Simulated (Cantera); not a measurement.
Charge: 1 mol Cu, 1.6 mol NH3, 26 mol CO, at 1577 °C and 1 atm.

Equilibrium computed with Cantera from the NASA thermochemical tables; the gas is ideal and each condensed phase is pure. Candidate condensed phases: C, C6H6, C7H8, C8H18, Cu, CuO, Cu(OH)2, Cu2O, H2O; 139 gas species. Equilibrium is a limit: real reactors are often held back by kinetics, nucleation or transport.

Base state: CO 0.889, H2 0.0819, N2 0.0273, Cu 0.000937, H 0.000153, HCN 0.000143, CO2 0.000115, H2O 4.25e-5 (mole fractions); condensed: Cu(l).

Task: What changes in the equilibrium state with this change: temperature from 1577 °C to 950 °C?

Result: 
| species | before | after |
|---|---|---|
| CO | 0.889 | 0.878 |
| H2 | 0.0819 | 0.0816 |
| N2 | 0.0273 | 0.0277 |
| CO2 | 0.000115 | 0.0108 |
| H2O | 4.25e-5 | 0.00146 |
| Cu | 0.000937 | 2.26e-8 |
| H | 0.000153 | 8.53e-8 |
| CH4 | 1.73e-6 | 8.98e-5 |
| HCN | 0.000143 | 4.55e-6 |
| Cu(l), mol | 0.972 | 0 |
| C(graphite), mol | 0 | 0.350 |
| Cu(s), mol | 0 | 1.000 |

Task: What changes in the equilibrium state with this change: temperature from 1577 °C to 900 °C?

Result: 
| species | before | after |
|---|---|---|
| CO | 0.889 | 0.867 |
| H2 | 0.0819 | 0.0814 |
| N2 | 0.0273 | 0.0281 |
| CO2 | 0.000115 | 0.0212 |
| H2O | 4.25e-5 | 0.00254 |
| Cu | 0.000937 | 5.64e-9 |
| H | 0.000153 | 3.34e-8 |
| CH4 | 1.73e-6 | 0.000130 |
| Cu(l), mol | 0.972 | 0 |
| C(graphite), mol | 0 | 0.674 |
| Cu(s), mol | 0 | 1.00 |

Task: What changes in the equilibrium state with this change: temperature from 1577 °C to 925 °C?

Result: 
| species | before | after |
|---|---|---|
| CO | 0.889 | 0.874 |
| H2 | 0.0819 | 0.0815 |
| N2 | 0.0273 | 0.0279 |
| CO2 | 0.000115 | 0.0150 |
| H2O | 4.25e-5 | 0.00191 |
| Cu | 0.000937 | 1.15e-8 |
| H | 0.000153 | 5.41e-8 |
| CH4 | 1.73e-6 | 0.000108 |
| HCN | 0.000143 | 3.48e-6 |
| Cu(l), mol | 0.972 | 0 |
| C(graphite), mol | 0 | 0.482 |
| Cu(s), mol | 0 | 1.00 |
